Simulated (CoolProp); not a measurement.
A single-stage vapour-compression cycle with the fluid: evaporating at 301.15 K (dew point), condensing at 363.15 K (bubble point), superheat 5 K, subcooling 5 K, compressor efficiency 0.85, no pressure losses. The same conditions are run with several fluids, on thermodynamics alone (safety and materials aside).

The numbers come from the reference Helmholtz-energy equation of state of each fluid (acetone: Lemmon 2006; R1234ze(E): Thol 2016; R236FA: Pan 2012; benzene: Thol 2012; diethyl ether: Thol 2014; R245fa: Akasaka 2015) in CoolProp.

Task: Rank acetone, R1234ze(E), R236FA, benzene, diethyl ether, R245fa by cooling COP, highest first.

Result: benzene (3.55), acetone (3.53), diethyl ether (3.14), R245fa (2.99), R236FA (2.58), R1234ze(E) (2.49)

| fluid | pressure ratio | discharge temperature (K) | refrigerating effect (kJ/kg) | volumetric capacity (kJ/m³) |
|---|---|---|---|---|
| acetone | 8.18 | 393.8 | 411 | 336 |
| R1234ze(E) | 4.54 | 370.1 | 82.1 | 2300 |
| R236FA | 5.20 | 363.1 | 72.2 | 1430 |
| benzene | 9.36 | 384.9 | 332 | 150 |
| diethyl ether | 6.45 | 363.1 | 232 | 562 |
| R245fa | 6.07 | 363.2 | 114 | 1050 |

The compression ends wet for: R236FA; diethyl ether; R245fa.
